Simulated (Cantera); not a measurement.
Source: NASA polynomial tables (part measured, part estimated), evaluated in Cantera. Values are per mole of reaction as written; species without (g) are pure solids or liquids, kept so even where they would boil at 1 bar. VN, VO: taken at fixed stoichiometry.

3 H₂O₂(g) + 2 VN = 2 VO + 6 H(g) + 2 NO₂(g)

```
T (K)  ΔH° (kJ)  ΔS° (J/K)  ΔG° (kJ)  log10 K
-----  --------  ---------  --------  -------
1850        ___        ___       ___      ___
1875        ___        ___       ___      ___
1900        ___        ___       ___      ___
1925     1449.0      587.1     318.8    -8.65
1950        ___        ___       ___      ___
1975     1451.1      588.2     289.4    -7.66
```

Question: Some entries are withheld; supply them.

Answer: 
- 1850, ΔH° (kJ): 1445.7
- 1850, ΔS° (J/K): 585.3
- 1850, ΔG° (kJ): 362.8
- 1850, log10 K: -10.24
- 1875, ΔH° (kJ): 1446.8
- 1875, ΔS° (J/K): 585.9
- 1875, ΔG° (kJ): 348.2
- 1875, log10 K: -9.70
- 1900, ΔH° (kJ): 1447.9
- 1900, ΔS° (J/K): 586.5
- 1900, ΔG° (kJ): 333.5
- 1900, log10 K: -9.17
- 1950, ΔH° (kJ): 1450.0
- 1950, ΔS° (J/K): 587.6
- 1950, ΔG° (kJ): 304.1
- 1950, log10 K: -8.15
